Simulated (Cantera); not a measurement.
Cantera run:

```python
import numpy as np
import cantera as ct

gas_names = """
    C CF CF2 CF3 CF4 CH CHF3 CH2 CH2F2 CH3 CH3F CH4 C2 C2F2 C2F4 C2H C2HF C2H2,acetylene C2H2,vinylidene
    C2H3,vinyl C2H4 C2H5 C2H6 C3 C3H3,propargyl C3H4,allene C3H4,propyne C3H4,cyclo- C3H5,allyl
    C3H6,propylene C3H6,cyclo- C3H7,n-propyl C3H7,i-propyl C3H8 C4 C4H2 C4H4,1,3-cyclo- C4H6,butadiene
    C4H6,2-butyne C4H6,cyclo- C4H8,1-butene C4H8,cis2-buten C4H8,tr2-butene C4H8,isobutene C4H8,cyclo-
    C4H9,n-butyl C4H9,i-butyl C4H9,s-butyl C4H9,t-butyl C4H10,isobutane C4H10,n-butane C5 C5H6,1,3cyclo-
    C5H8,cyclo- C5H10,1-pentene C5H10,cyclo- C5H11,pentyl C5H11,t-pentyl C5H12,n-pentane C5H12,i-pentane
    CH3C(CH3)2CH3 C6H2 C6H5,phenyl C6H6 C6H10,cyclo- C6H12,1-hexene C6H12,cyclo- C6H13,n-hexyl
    C7H7,benzyl C7H8 C7H14,1-heptene C7H15,n-heptyl C7H16,n-heptane C8H8,styrene C8H10,ethylbenz
    C8H16,1-octene C8H17,n-octyl C8H18,isooctane C8H18,n-octane C9H19,n-nonyl C10H8,naphthale
    C10H21,n-decyl C12H9,o-bipheny C12H10,bipheny F F2 H HF H2 H2F2 H3F3 H4F4 H5F5 H6F6 H7F7
""".split()
cond_names = """
    C(gr) C6H6(L) C7H8(L) C8H18(L),n-octa
""".split()


def load(file, names, dense=False):
    # The tables refer to 1 bar. Condensed volumes are neglected.
    table = {s.name: s for s in ct.Species.list_from_file(file)}
    out = []
    for n in names:
        d = dict(table[n].input_data)
        d["thermo"] = dict(d["thermo"], **{"reference-pressure": 1e5})
        if dense:
            d["equation-of-state"] = {"model": "constant-volume", "density": "1e6 g/cm^3"}
        out.append(ct.Species.from_dict(d))
    return out


gas = ct.Solution(thermo="ideal-gas", species=load("nasa_gas.yaml", gas_names))
cond = {s.name: ct.Solution(thermo="fixed-stoichiometry", species=[s], name=s.name)
        for s in load("nasa_condensed.yaml", cond_names, dense=True)}
atoms = {
    'CH3F': {'C': 1, 'H': 3, 'F': 1},
    'CH4': {'C': 1, 'H': 4},
}
top_T = {'C(gr)': 4500}  # K; cautious upper limits of use, not melting points


def equilibrate(T, P, feed):
    n = {}
    for name, mol in feed.items():
        for a, k in atoms[name].items():
            n[a] = n.get(a, 0.0) + k * mol
    gas.TPX = T, P, n
    mass = sum(n.values()) * gas.mean_molecular_weight
    gas.equilibrate("TP")
    valid = [c for c in cond.values() if c.min_temp <= T <= top_T.get(c.name, c.max_temp)]
    mix = ct.Mixture([(gas, mass / gas.mean_molecular_weight)] + [(c, 0.0) for c in valid])
    mix.T, mix.P = T, P
    mix.equilibrate("TP", solver="vcs", rtol=1e-11, max_steps=5000)
    return mix


results = []
feed = {'CH3F': 1, 'CH4': 0.043}  # mol
P = 1000  # Pa
for T in [1773, 1923, 2073, 2223, 2373, 2523, 2673, 2823, 2973, 3123]:
    mix = equilibrate(T, P, feed)
    results.append((T, P, feed, dict(zip(mix.species_names, mix.species_moles))))
    x = sorted(zip(gas.X, gas.species_names), reverse=True)
    print(f"T = {T:g} K  P = {P:g} Pa  gas = {mix.phase_moles(0):.4g} mol")
    print("   x: " + "  ".join(f"{s} {v:.3e}" for v, s in x if v > 1e-06))
    print("   condensed (mol): " + ("  ".join(f"{mix.phase(i).name} {mix.phase_moles(i):.4g}"
          for i in range(1, mix.n_phases) if mix.phase_moles(i) > 1e-12) or "none"))
```

Output:

```
T = 1773 K  P = 1000 Pa  gas = 2.088 mol
   x: H2 5.190e-01  HF 4.789e-01  H 2.049e-03  C2H2,acetylene 7.265e-05  CH4 2.270e-06
   condensed (mol): C(gr) 1.043
T = 1923 K  P = 1000 Pa  gas = 2.093 mol
   x: H2 5.152e-01  HF 4.778e-01  H 6.762e-03  C2H2,acetylene 2.326e-04  F 1.862e-06  CH4 1.395e-06
   condensed (mol): C(gr) 1.042
T = 2073 K  P = 1000 Pa  gas = 2.106 mol
   x: H2 5.058e-01  HF 4.749e-01  H 1.870e-02  C2H2,acetylene 6.199e-04  F 9.612e-06
   condensed (mol): C(gr) 1.04
T = 2223 K  P = 1000 Pa  gas = 2.134 mol
   x: H2 4.853e-01  HF 4.686e-01  H 4.463e-02  C2H2,acetylene 1.408e-03  F 4.003e-05  C2H 4.779e-06  C4H2 1.667e-06  CH3 1.034e-06
   condensed (mol): C(gr) 1.037
T = 2373 K  P = 1000 Pa  gas = 2.188 mol
   x: HF 4.568e-01  H2 4.469e-01  H 9.336e-02  C2H2,acetylene 2.749e-03  F 1.408e-04  C2H 3.102e-05  C4H2 6.949e-06  C3 6.176e-06  CF 3.041e-06  C 2.643e-06  CH3 1.440e-06  C2H2,vinylidene 1.361e-06
   condensed (mol): C(gr) 1.031
T = 2523 K  P = 1000 Pa  gas = 2.284 mol
   x: HF 4.374e-01  H2 3.848e-01  H 1.724e-01  C2H2,acetylene 4.583e-03  F 4.345e-04  C2H 1.547e-04  C3 7.085e-05  C 2.277e-05  C4H2 2.256e-05  CF 1.522e-05  C2 6.557e-06  C2H2,vinylidene 3.858e-06  CH3 1.716e-06  CH 1.619e-06  CH2 1.603e-06
   condensed (mol): C(gr) 1.021
T = 2673 K  P = 1000 Pa  gas = 2.432 mol
   x: HF 4.099e-01  H2 3.001e-01  H 2.808e-01  C2H2,acetylene 6.413e-03  F 1.222e-03  C3 6.127e-04  C2H 6.065e-04  C 1.537e-04  CF 6.547e-05  C2 5.836e-05  C4H2 5.691e-05  C2H2,vinylidene 8.628e-06  CH 6.929e-06  C5 3.690e-06  CH2 3.420e-06  C2HF 2.487e-06  CH3 1.683e-06
   condensed (mol): C(gr) 1.003
T = 2823 K  P = 1000 Pa  gas = 2.636 mol
   x: H 4.011e-01  HF 3.758e-01  H2 2.047e-01  C2H2,acetylene 7.369e-03  C3 4.180e-03  F 3.242e-03  C2H 1.893e-03  C 8.456e-04  C2 4.100e-04  CF 2.533e-04  C4H2 1.105e-04  C5 4.328e-05  CH 2.343e-05  C2H2,vinylidene 1.504e-05  C4 8.269e-06  C2HF 5.877e-06  CH2 5.722e-06  C6H2 1.751e-06  CF2 1.602e-06  CH3 1.299e-06
   condensed (mol): C(gr) 0.954
T = 2973 K  P = 1000 Pa  gas = 2.922 mol
   x: H 4.983e-01  HF 3.329e-01  H2 1.177e-01  C3 2.333e-02  F 8.303e-03  C2H2,acetylene 6.766e-03  C2H 4.734e-03  C 3.911e-03  C2 2.358e-03  CF 9.077e-04  C5 3.932e-04  C4H2 1.622e-04  C4 7.294e-05  CH 6.303e-05  C2H2,vinylidene 2.003e-05  C2HF 1.218e-05  CH2 7.359e-06  CF2 4.767e-06  C6H2 4.124e-06
   condensed (mol): C(gr) 0.7344
T = 3123 K  P = 1000 Pa  gas = 3.403 mol
   x: H 5.344e-01  HF 2.711e-01  C3 7.931e-02  H2 5.540e-02  F 2.005e-02  C 1.399e-02  C2 9.198e-03  C2H 7.673e-03  C2H2,acetylene 3.910e-03  CF 2.659e-03  C5 1.672e-03  C4 3.374e-04  CH 1.218e-04  C4H2 1.152e-04  C2HF 1.720e-05  C2H2,vinylidene 1.618e-05  CF2 1.218e-05  CH2 6.422e-06  C6H2 3.612e-06
   condensed (mol): none
```

Method: chemical equilibrium by Gibbs-energy minimisation in Cantera with the NASA 1993 tables (ideal gas, pure condensed phases).
